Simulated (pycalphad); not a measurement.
## Freezing of Hf-B alloys with rising B

Source of the numbers: pycalphad with the COST 507 light-alloy database (1999); pressure 1 atm. The database dates from 1999; later assessments differ in places, in temperatures and in the compounds included. Amounts are mole fractions of atoms.

Scheil-Gulliver runs (no diffusion in the solid, steps of 4 K) beside full equilibrium.

| alloy | liquidus (K) | Scheil, half solid (K) | Scheil, 80 % solid (K) | Scheil, invariant end (K) | liquid left at that end | equilibrium solidus (K) |
|---|---|---|---|---|---|---|
| Hf-39.9B (at.%) | 3093 | 2200 | at the invariant end | 2154 | 0.48 | 2154 |
| Hf-53.2B (at.%) | 3494 | 3087 | at the invariant end | 2154 | 0.24 | 2377 |
| Hf-79.8B (at.%) | ? | ? | at the invariant end | ? | ? | ? |

**Question.** What belongs in the gaps?

**Answer.** 
- Hf-79.8B (at.%), liquidus (K): 3481
- Hf-79.8B (at.%), Scheil, half solid (K): 2922
- Hf-79.8B (at.%), Scheil, invariant end (K): 2338
- Hf-79.8B (at.%), liquid left at that end: 0.41
- Hf-79.8B (at.%), equilibrium solidus (K): 2338
